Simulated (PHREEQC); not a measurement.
Dissolve 3.9 mmol/kgw NaH2PO4, 30 mmol/kgw Na2CO3 and 6.7 mmol/kgw KCl at 20 °C. Closed to the air; pH follows from the charge balance.

Model: ion-association model, phreeqc.dat, run in PHREEQC.

```tsv
quantity	before	after
pH	10.71	11.07
Na+ (mol/kgw)	0.0573	0.235
SI of Halite (NaCl)	-5.19	-4.67
SI of Sylvite (KCl)	-5.44	-5.56
```

**Question.** Which change was made?
A) NaH2PO4 replaced by NaAlO2 at the same molality
B) temperature from 20 to 65 °C
C) temperature from 20 to 60 °C
D) Na2CO3 from 0.03 to 0.15 mol/kgw
E) Na2CO3 left out

**Answer.** D, Na2CO3 from 0.03 to 0.15 mol/kgw

No solid was allowed to form.
